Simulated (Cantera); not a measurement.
Predominance diagram of Fe at 1152 °C against the partial pressures of O2 and H2O (log10, bar). Cantera with NASA thermochemical tables; ideal gases at 1 bar, condensed phases pure. Candidates: Fe(γ), FeO(s), Fe(OH)2(s), Fe(OH)3(s), Fe2O3(s), Fe3O4(s). Only these pure phases compete in this equilibrium. FeO: taken at fixed stoichiometry.

Q: Which phase is stable at these pairs, and which metal-bearing vapour leads over it? (-2.2, -5.8); (1, -13.1); (-11.7, -5.8); (-5.4, -14.5); (-13.3, -14.5); (-18.1, -2.9); (-26, -14.5)

A: 
```tsv
log p(O2)	log p(H2O)	phase	chief vapour	log p (bar)
-2.2	-5.8	Fe2O3(s)	FeO	-11.7
1	-13.1	Fe2O3(s)	FeO	-12.5
-11.7	-5.8	FeO(s)	Fe	-8.3
-5.4	-14.5	Fe3O4(s)	FeO	-11.1
-13.3	-14.5	Fe(γ)	Fe	-7.6
-18.1	-2.9	Fe(γ)	Fe	-7.6
-26	-14.5	Fe(γ)	Fe	-7.6
```
